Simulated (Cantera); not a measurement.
Input: 1 mol SF₆, 2.2 mol H₂O, 13 mol N₂, at 4.50 Torr.

These are equilibrium values from Cantera (NASA tables, ideal gas, pure condensed phases), not measurements of a reactor. Candidate condensed phases: H₂O, H₂SO₄, S; 62 gas species. The tables' values for SOF₂, SF₃ are old estimates; treat these amounts as uncertain. Kinetics and transport are ignored.

x: gas mole fraction; nothing condenses.

| T (K) | x N₂ | x HF | x F | x SO₂ | x SO₂F₂ |
|---|---|---|---|---|---|
| 1375 | 0.693 | 0.234 | 0.0121 | 0.0167 | 0.0318 |
| 1400 | 0.689 | 0.233 | 0.0172 | 0.0192 | 0.0281 |
| 1425 | 0.684 | 0.231 | 0.0235 | 0.0223 | 0.0238 |
| 1450 | 0.678 | 0.230 | 0.0308 | 0.0259 | 0.0193 |
| 1475 | 0.673 | 0.228 | 0.0388 | 0.0298 | 0.0147 |
| 1500 | 0.667 | 0.226 | ? | ? | ? |
| 1525 | 0.662 | 0.224 | ? | ? | ? |
| 1550 | 0.657 | 0.223 | 0.0615 | 0.0409 | 0.00438 |
| 1575 | 0.654 | 0.221 | 0.0669 | 0.0435 | 0.00256 |
| 1600 | 0.652 | 0.221 | 0.0710 | 0.0455 | 0.00144 |
| 1625 | 0.650 | 0.220 | 0.0738 | 0.0469 | 0.000782 |
| 1650 | 0.649 | 0.220 | 0.0758 | 0.0478 | 0.000419 |
| 1675 | 0.648 | 0.219 | 0.0771 | 0.0485 | 0.000223 |
| 1700 | 0.647 | 0.219 | 0.0779 | 0.0489 | 0.000120 |

Problem. Some entries are withheld; supply them.

Solution. 
- 1525, x F: 0.0548
- 1525, x SO₂: 0.0376
- 1525, x SO₂F₂: 0.00703
- 1500, x F: 0.0470
- 1500, x SO₂: 0.0338
- 1500, x SO₂F₂: 0.0105
